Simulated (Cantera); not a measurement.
What does this Cantera script print?

```python
import numpy as np
import cantera as ct

gas_names = """
    F FO FO2 F2 F2O FS2F,fluorodisu H HF HOF HO2 HSO3F H2 H2F2 H2O H2O2 H2S H2SO4 H3F3 H4F4 H5F5 H6F6
    H7F7 O OH O2 O3 S SF SF2 SF3 SF4 SF5 SF6 SH SO SOF2 SO2 SO2F2 SO3 S2 S2F2,thiothiony S2O S8
""".split()
cond_names = """
    H2O(s) H2O(L) H2SO4(L) S(cr1) S(cr2) S(L)
""".split()


# ... load() reads the species with a 1 bar reference pressure and builds the phases ...
atoms = {
    'HF': {'H': 1, 'F': 1},
    'SO2': {'S': 1, 'O': 2},
    'H2O': {'H': 2, 'O': 1},
}
top_T = {}  # K; cautious upper limits of use, not melting points


# ... equilibrate(T, P, feed) seeds the gas with the atoms and calls Mixture.equilibrate('TP', solver="vcs", rtol=1e-11, max_steps=5000) ...
results = []
feed = {'HF': 1, 'SO2': 0.024, 'H2O': 1.8}  # mol
P = 8100000  # Pa
for T in [1773, 1873, 1973, 2073, 2173, 2273, 2373, 2473, 2573]:
    mix = equilibrate(T, P, feed)
    results.append((T, P, feed, dict(zip(mix.species_names, mix.species_moles))))

top = {s: max(r[3][s] / sum(r[3][g] for g in gas_names) for r in results) for s in gas_names}
cols = sorted((s for s in top if top[s] > 0.001), key=lambda s: -top[s])[:5]
seen = [c for c in cond_names if any(r[3].get(c, 0) > 1e-12 for r in results)]
print("log10 of partial pressures in bar; condensed amounts in mol")
print(f"{'T/K':>10s}" + "".join(f"{s[:9]:>10s}" for s in cols + seen))
for T, P, feed, n in results:
    ng = sum(n[g] for g in gas_names)
    print(f"{T:10.4g}" + "".join(f"{np.log10(max(n[s] / ng * P / 1e5, 1e-99)):10.3f}" for s in cols)
          + "".join(f"{n.get(c, 0):10.4g}" for c in seen))
```

Output:

```
log10 of partial pressures in bar; condensed amounts in mol
       T/K       H2O        HF        H2       SO2        OH
      1773     1.713     1.457    -1.651    -0.163    -2.215
      1873     1.712     1.457    -1.388    -0.163    -1.894
      1973     1.712     1.457    -1.150    -0.163    -1.606
      2073     1.711     1.457    -0.934    -0.164    -1.346
      2173     1.710     1.457    -0.737    -0.164    -1.111
      2273     1.709     1.457    -0.558    -0.165    -0.897
      2373     1.707     1.456    -0.394    -0.167    -0.701
      2473     1.705     1.455    -0.244    -0.169    -0.522
      2573     1.701     1.455    -0.105    -0.172    -0.358
```

Method: chemical equilibrium by Gibbs-energy minimisation in Cantera with the NASA 1993 tables (ideal gas, pure condensed phases). The ideal-gas law is rough above about 30 bar.
